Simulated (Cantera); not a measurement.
An isothermal, constant-pressure homogeneous reactor starts with 2.23 % C₂H₆, 0.901 % O₂, 96.9 % N₂, at 1448 K and 1.90 bar.

Detailed kinetics in Cantera: GRI-Mech 3.0 (53 species, 325 reactions). GRI-Mech 3.0 stops at C3 and has no aromatics, soot or wall deposition, so with more carbon than oxygen in the feed, carbon stays in small species such as C2H2 where larger ones or solid carbon would form.

One state of this run: x C₂H₆ = 1.20e-6; x O₂ = <1e-12; x H = 1.18e-6; x H₂ = 0.0347; x C₂H₄ = 0.000425. x: mole fraction; the columns are a selection and need not sum to one.

Which value of t (s) does it belong to?
A. 1.62
B. 0.000593
C. 0.000192
D. 2.00e-5

A, 1.62
